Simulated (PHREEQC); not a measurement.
Part of a PHREEQC output (ion-association model, phreeqc.dat) (species under 1e-09 mol/kgw left out):

```
Initial solution 1.

-----------------------------Solution composition------------------------------

	Elements           Molality       Moles

	Al                2.190e-03   2.190e-03
	Ca                1.580e-03   1.580e-03
	Cl                6.350e-03   6.350e-03
	Cu(2)             4.310e-04   4.310e-04
	K                 2.370e-05   2.370e-05
	Mg                1.120e-03   1.120e-03
	Na                1.230e-02   1.230e-02
	O(0)              3.810e-04   3.810e-04
	Pb                3.640e-05   3.640e-05
	S(6)              2.300e-02   2.300e-02

----------------------------Description of solution----------------------------

                                       pH  =   1.830
                                       pe  =  11.300
    Specific Conductance (µS/cm,  45°C)  = 11902
                        Density (g/cm³)  =   0.99245
                               Volume (L)  =   1.01056
                        Activity of water  =   0.999
                 Ionic strength (mol/kgw)  =   4.741e-02
                       Mass of water (kg)  =   1.000e+00
                 Total alkalinity (eq/kg)  =  -2.845e-02
                       Temperature (°C)  =  45.00
                  Electrical balance (eq)  =   1.332e-03
 Percent error, 100*(Cat-|An|)/(Cat+|An|)  =   1.87
                               Iterations  =   7
                                  Total H  = 1.110409e+02
                                  Total O  = 5.559860e+01

---------------------------------Redox couples---------------------------------

	Redox couple             pe  Eh (volts)

	O(-2)/O(0)          17.2087      1.0863

----------------------------Distribution of species----------------------------

                                               Log       Log       Log    mole V
   Species          Molality    Activity  Molality  Activity     Gamma  cm³/mol

   H+              1.737e-02   1.479e-02    -1.760    -1.830    -0.070      0.00
   H2O             5.551e+01   9.990e-01     1.744    -0.000     0.000     18.19
Al            2.190e-03
   AlSO4+          1.612e-03   1.319e-03    -2.793    -2.880    -0.087     (0)
   Al+3            3.548e-04   8.347e-05    -3.450    -4.078    -0.628    -42.67
   Al(SO4)2-       2.180e-04   1.784e-04    -3.662    -3.749    -0.087     (0)
   AlHSO4+2        4.837e-06   2.169e-06    -5.315    -5.664    -0.348     (0)
   AlOH+2          4.189e-07   1.952e-07    -6.378    -6.709    -0.332    -27.99
Ca            1.580e-03
   Ca+2            1.103e-03   5.150e-04    -2.957    -3.288    -0.331    -17.54
   CaSO4           4.087e-04   4.132e-04    -3.389    -3.384     0.005      8.08
   CaHSO4+         6.817e-05   5.578e-05    -4.166    -4.254    -0.087     (0)
Cl            6.350e-03
   Cl-             6.341e-03   5.148e-03    -2.198    -2.288    -0.090     18.48
   CuCl+           6.042e-06   4.918e-06    -5.219    -5.308    -0.089     -3.15
   PbCl+           2.954e-06   2.417e-06    -5.530    -5.617    -0.087      8.65
   CuCl2           1.647e-08   1.665e-08    -7.783    -7.779     0.005     49.01
   PbCl2           1.374e-08   1.390e-08    -7.862    -7.857     0.005     36.23
Cu(2)         4.310e-04
   Cu+2            2.972e-04   1.417e-04    -3.527    -3.848    -0.322    -26.41
   CuSO4           1.277e-04   1.291e-04    -3.894    -3.889     0.005     15.02
   CuCl+           6.042e-06   4.918e-06    -5.219    -5.308    -0.089     -3.15
   CuCl2           1.647e-08   1.665e-08    -7.783    -7.779     0.005     49.01
K             2.370e-05
   K+              2.284e-05   1.851e-05    -4.641    -4.732    -0.091      9.67
   KSO4-           8.560e-07   7.073e-07    -6.068    -6.150    -0.083     34.55
Mg            1.120e-03
   Mg+2            6.571e-04   3.142e-04    -3.182    -3.503    -0.320    -21.98
   MgSO4           4.629e-04   4.680e-04    -3.335    -3.330     0.005      6.42
Na            1.230e-02
   Na+             1.204e-02   9.893e-03    -1.920    -2.005    -0.085     -0.42
   NaSO4-          2.649e-04   2.189e-04    -3.577    -3.660    -0.083     14.46
O(0)          3.810e-04
   O2              1.905e-04   1.926e-04    -3.720    -3.715     0.005     31.67
Pb            3.640e-05
   Pb+2            1.653e-05   7.409e-06    -4.782    -5.130    -0.348    -15.25
   PbSO4           1.616e-05   1.633e-05    -4.792    -4.787     0.005     (0)
   PbCl+           2.954e-06   2.417e-06    -5.530    -5.617    -0.087      8.65
   Pb(SO4)2-2      7.496e-07   3.361e-07    -6.125    -6.474    -0.348     (0)
   PbCl2           1.374e-08   1.390e-08    -7.862    -7.857     0.005     36.23
S(6)          2.300e-02
   HSO4-           1.101e-02   9.009e-03    -1.958    -2.045    -0.087     41.36
   SO4-2           8.587e-03   3.920e-03    -2.066    -2.407    -0.341     16.81
   AlSO4+          1.612e-03   1.319e-03    -2.793    -2.880    -0.087     (0)
   MgSO4           4.629e-04   4.680e-04    -3.335    -3.330     0.005      6.42
   CaSO4           4.087e-04   4.132e-04    -3.389    -3.384     0.005      8.08
   NaSO4-          2.649e-04   2.189e-04    -3.577    -3.660    -0.083     14.46
   Al(SO4)2-       2.180e-04   1.784e-04    -3.662    -3.749    -0.087     (0)
   CuSO4           1.277e-04   1.291e-04    -3.894    -3.889     0.005     15.02
   CaHSO4+         6.817e-05   5.578e-05    -4.166    -4.254    -0.087     (0)
   PbSO4           1.616e-05   1.633e-05    -4.792    -4.787     0.005     (0)
   AlHSO4+2        4.837e-06   2.169e-06    -5.315    -5.664    -0.348     (0)
   KSO4-           8.560e-07   7.073e-07    -6.068    -6.150    -0.083     34.55
   Pb(SO4)2-2      7.496e-07   3.361e-07    -6.125    -6.474    -0.348     (0)

------------------------------Saturation indices-------------------------------

  Phase               SI** log IAP   log K(318 K,   1 atm)

  Al(OH)3(a)       -8.17      1.41    9.58  Al(OH)3
  Alunite          -7.09    -10.80   -3.72  KAl3(SO4)2(OH)6
  Anglesite         0.15     -7.54   -7.69  PbSO4
  Gibbsite         -5.65      1.41    7.06  Al(OH)3
  Gypsum           -1.09     -5.70   -4.61  CaSO4:2H2O
  H2(g)           -26.36    -29.49   -3.13  H2
  H2O(g)           -1.03     -0.00    1.03  H2O
  Halite           -5.88     -4.29    1.59  NaCl
  O2(g)            -0.71     -3.72   -3.01  O2
  Pb(OH)2          -8.98     -1.47    7.51  Pb(OH)2
  Sylvite          -8.01     -7.02    0.99  KCl

**For a gas, SI = log10(fugacity). Fugacity = pressure * phi / 1 atm.
  For ideal gases, phi = 1.
```

Task: What share of the Pb does its main species hold, and what mean charge does dissolved Pb carry?

Result: Pb+2 holds 45 % of the Pb; over all its species the charge per Pb is 0.95.

No solid was allowed to form. The solution is supersaturated, for example in Anglesite, so a real one may precipitate; this is no full list. Complexes and solids missing from the database can't appear. Away from 25 °C the constants follow the database's enthalpies or fits; those with neither stay at their 25 °C values. Rows of some solids may be left out of the saturation table. The printed conductance leaves out ions that have no diffusion coefficient in the database. Solids whose constants lack an enthalpy keep their 25 °C log K in the table.
